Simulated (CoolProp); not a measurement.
A single-stage vapour-compression cycle with the fluid: evaporating at 241.15 K (dew point), condensing at 279.15 K (bubble point), superheat 10 K, subcooling 2 K, compressor efficiency 0.9, no pressure losses. The same conditions are run with several fluids, on thermodynamics alone (safety and materials aside).

Computed with CoolProp (reference Helmholtz-energy equation of state of each fluid (R410A: Lemmon 2003; sulfur dioxide: Gao 2016; isobutene: Lemmon 2005; R22: Kamei 1995; chlorine: Thol 2021; R1123: Akasaka 2020)). Blends and air are pseudo-pure fits.

| fluid | cooling COP | pressure ratio | discharge temperature (K) | refrigerating effect (kJ/kg) | volumetric capacity (kJ/m³) |
|---|---|---|---|---|---|
| R410A | ? | 3.89 | 316.3 | 212 | ? |
| sulfur dioxide | 4.81 | 5.79 | 373.4 | 366 | 387 |
| isobutene | 5.07 | ? | 300.3 | 349 | 323 |
| R22 | ? | 4.00 | 319.8 | 193 | ? |
| chlorine | 4.82 | 4.04 | 365.3 | 256 | 985 |
| R1123 | 4.68 | 3.47 | 304.6 | 160 | 2530 |

What belongs in the gaps?


- R410A, cooling COP: 4.78
- R410A, volumetric capacity (kJ/m³): 1950
- isobutene, pressure ratio: 4.85
- R22, cooling COP: 4.91
- R22, volumetric capacity (kJ/m³): 1260
